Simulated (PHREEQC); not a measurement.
0.22 mol of Pyrite (FeS2) reacts with 1 kg of water at 25 °C by the database's rate law, with log area 1.6 (m² per mol), exponents 0.67, 0.5 (O2) and -0.11 (H+). O2 is buffered at 0.21 atm. The system is closed to CO2. No other solid was allowed to form.

All values are PHREEQC results (ion-association model, phreeqc.dat), not measurements.

```json
[
 {"time (s)": "562500", "pH": "2.87", "dissolved Fe (mol/kgw)": "0.00115", "dissolved S (mol/kgw)": "0.00230"},
 {"time (s)": "1120000", "pH": "2.68", "dissolved Fe (mol/kgw)": "0.00218", "dissolved S (mol/kgw)": "0.00436"},
 {"time (s)": "1690000", "pH": "2.57", "dissolved Fe (mol/kgw)": "0.00317", "dissolved S (mol/kgw)": "0.00635"},
 {"time (s)": "2250000", "pH": "2.48", "dissolved Fe (mol/kgw)": "0.00414", "dissolved S (mol/kgw)": "0.00827"},
 {"time (s)": "2810000", "pH": "2.42", "dissolved Fe (mol/kgw)": "0.00508", "dissolved S (mol/kgw)": "0.0102"},
 {"time (s)": "3380000", "pH": "2.36", "dissolved Fe (mol/kgw)": "0.00600", "dissolved S (mol/kgw)": "0.0120"},
 {"time (s)": "3940000", "pH": "2.32", "dissolved Fe (mol/kgw)": "0.00691", "dissolved S (mol/kgw)": "0.0138"},
 {"time (s)": "4500000", "pH": "2.28", "dissolved Fe (mol/kgw)": "0.00781", "dissolved S (mol/kgw)": "0.0156"},
 {"time (s)": "5060000", "pH": "2.24", "dissolved Fe (mol/kgw)": "0.00869", "dissolved S (mol/kgw)": "0.0174"},
 {"time (s)": "5620000", "pH": "2.21", "dissolved Fe (mol/kgw)": "0.00956", "dissolved S (mol/kgw)": "0.0191"},
 {"time (s)": "6190000", "pH": "2.18", "dissolved Fe (mol/kgw)": "0.0104", "dissolved S (mol/kgw)": "0.0209"},
 {"time (s)": "6750000", "pH": "2.16", "dissolved Fe (mol/kgw)": "0.0113", "dissolved S (mol/kgw)": "0.0226"},
 {"time (s)": "7310000", "pH": "2.13", "dissolved Fe (mol/kgw)": "0.0121", "dissolved S (mol/kgw)": "0.0243"},
 {"time (s)": "7880000", "pH": "2.11", "dissolved Fe (mol/kgw)": "0.0130", "dissolved S (mol/kgw)": "0.0259"},
 {"time (s)": "8440000", "pH": "2.09", "dissolved Fe (mol/kgw)": "0.0138", "dissolved S (mol/kgw)": "0.0276"},
 {"time (s)": "9000000", "pH": "2.07", "dissolved Fe (mol/kgw)": "0.0146", "dissolved S (mol/kgw)": "0.0293"}
]
```

Complexes and solids missing from the database can't appear.
